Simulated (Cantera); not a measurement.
Input (Python, Cantera) and output of one run.

```python
import numpy as np
import cantera as ct

gas_names = """
    C CCL CCL2 CCL3 CCL4 CH CHCL CHCL3 CH2 CH2CL2 CH3 CH3CL CH4 C2 C2CL2 C2CL4 C2CL6 C2H C2HCL
    C2H2,acetylene C2H2,vinylidene C2H3,vinyl C2H4 C2H5 C2H6 C3 C3H3,propargyl C3H4,allene C3H4,propyne
    C3H4,cyclo- C3H5,allyl C3H6,propylene C3H6,cyclo- C3H7,n-propyl C3H7,i-propyl C3H8 C4 C4H2
    C4H4,1,3-cyclo- C4H6,butadiene C4H6,2-butyne C4H6,cyclo- C4H8,1-butene C4H8,cis2-buten
    C4H8,tr2-butene C4H8,isobutene C4H8,cyclo- C4H9,n-butyl C4H9,i-butyl C4H9,s-butyl C4H9,t-butyl
    C4H10,isobutane C4H10,n-butane C5 C5H6,1,3cyclo- C5H8,cyclo- C5H10,1-pentene C5H10,cyclo-
    C5H11,pentyl C5H11,t-pentyl C5H12,n-pentane C5H12,i-pentane CH3C(CH3)2CH3 C6H2 C6H5,phenyl C6H6
    C6H10,cyclo- C6H12,1-hexene C6H12,cyclo- C6H13,n-hexyl C7H7,benzyl C7H8 C7H14,1-heptene
    C7H15,n-heptyl C7H16,n-heptane C8H8,styrene C8H10,ethylbenz C8H16,1-octene C8H17,n-octyl
    C8H18,isooctane C8H18,n-octane C9H19,n-nonyl C10H8,naphthale C10H21,n-decyl C12H9,o-bipheny
    C12H10,bipheny CL CL2 H HCL H2 Si SiC SiC2 SiC4H12 SiCL SiCL2 SiCL3 SiCL4 SiH SiHCL3 SiH2 SiH2CL2
    SiH3 SiH3CL SiH4 Si2 Si2C Si3
""".split()
cond_names = """
    C(gr) C6H6(L) C7H8(L) C8H18(L),n-octa Si(cr) Si(L) SiC(b)
""".split()


def load(file, names, dense=False):
    # The tables refer to 1 bar. Condensed volumes are neglected.
    table = {s.name: s for s in ct.Species.list_from_file(file)}
    out = []
    for n in names:
        d = dict(table[n].input_data)
        d["thermo"] = dict(d["thermo"], **{"reference-pressure": 1e5})
        if dense:
            d["equation-of-state"] = {"model": "constant-volume", "density": "1e6 g/cm^3"}
        out.append(ct.Species.from_dict(d))
    return out


gas = ct.Solution(thermo="ideal-gas", species=load("nasa_gas.yaml", gas_names))
cond = {s.name: ct.Solution(thermo="fixed-stoichiometry", species=[s], name=s.name)
        for s in load("nasa_condensed.yaml", cond_names, dense=True)}
atoms = {
    '(CH3)2SiCl2': {'C': 2, 'H': 6, 'Si': 1, 'CL': 2},
    'H2': {'H': 2},
}
top_T = {'C(gr)': 4500, 'SiC(b)': 3050}  # K; cautious upper limits of use, not melting points


def equilibrate(T, P, feed):
    n = {}
    for name, mol in feed.items():
        for a, k in atoms[name].items():
            n[a] = n.get(a, 0.0) + k * mol
    gas.TPX = T, P, n
    mass = sum(n.values()) * gas.mean_molecular_weight
    gas.equilibrate("TP")
    valid = [c for c in cond.values() if c.min_temp <= T <= top_T.get(c.name, c.max_temp)]
    mix = ct.Mixture([(gas, mass / gas.mean_molecular_weight)] + [(c, 0.0) for c in valid])
    mix.T, mix.P = T, P
    mix.equilibrate("TP", solver="vcs", rtol=1e-11, max_steps=5000)
    return mix


results = []
feed = {'(CH3)2SiCl2': 1, 'H2': 1700}  # mol
P = 100000  # Pa
for T in [1473, 1673, 1873, 2073, 2273, 2473, 2673]:
    mix = equilibrate(T, P, feed)
    results.append((T, P, feed, dict(zip(mix.species_names, mix.species_moles))))

top = {s: max(r[3][s] / sum(r[3][g] for g in gas_names) for r in results) for s in gas_names}
cols = sorted((s for s in top if top[s] > 1e-05), key=lambda s: -top[s])[:9]
seen = [c for c in cond_names if any(r[3].get(c, 0) > 1e-12 for r in results)]
print("log10 of partial pressures in bar; condensed amounts in mol")
print(f"{'T/K':>10s}" + "".join(f"{s[:9]:>10s}" for s in cols + seen))
for T, P, feed, n in results:
    ng = sum(n[g] for g in gas_names)
    print(f"{T:10.4g}" + "".join(f"{np.log10(max(n[s] / ng * P / 1e5, 1e-99)):10.3f}" for s in cols)
          + "".join(f"{n.get(c, 0):10.4g}" for c in seen))
```

Result:

```
log10 of partial pressures in bar; condensed amounts in mol
       T/K        H2         H       HCL       CH4 C2H2,acet        Si      SiH2       SiH        CL    SiC(b)
      1473    -0.001    -4.898    -2.930    -3.232    -6.583    -9.748    -7.465    -9.193    -7.919    0.9996
      1673    -0.001    -3.944    -2.930    -3.251    -4.913    -7.919    -6.499    -7.692    -6.981    0.9991
      1873    -0.001    -3.191    -2.931    -3.442    -3.956    -6.309    -5.565    -6.340    -6.241    0.9931
      2073    -0.002    -2.581    -2.932    -3.813    -3.625    -4.794    -4.594    -5.035    -5.643     0.909
      2273    -0.005    -2.078    -2.937    -4.087    -3.292    -3.580    -3.831    -3.996    -5.152   0.03502
      2473    -0.011    -1.657    -2.943    -4.445    -3.264    -3.429    -4.061    -3.995    -4.739         0
      2673    -0.023    -1.302    -2.958    -4.768    -3.264    -3.367    -4.330    -4.064    -4.393         0
```

Equilibrium computed with Cantera from the NASA thermochemical tables; the gas is ideal and each condensed phase is pure. The feed counts by its element totals alone. Gases not in the tables: Si2H6 and higher silanes.
